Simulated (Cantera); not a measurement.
**Reactions in the system F-N-O-Sr**

Standard-state values (1 bar) from the NASA 1993 polynomials, evaluated with Cantera. Values are per mole of reaction as written; species without (g) are pure solids or liquids, kept so even where they would boil at 1 bar.

2 NF₃(g) + SrO → N₂O(g) + 3 F₂(g) + Sr

| T (K) | ΔH° (kJ) | ΔS° (J/K) | ΔG° (kJ) | log10 K |
|---|---|---|---|---|
| 1823 | 924.0 | 293.6 | 388.8 | -11.14 |
| 1873 | 923.1 | 293.1 | 374.1 | -10.43 |
| 1923 | 922.1 | 292.6 | 359.5 | -9.76 |
| 1973 | 921.1 | 292.1 | 344.8 | -9.13 |
| 2023 | 920.1 | 291.6 | 330.3 | -8.53 |
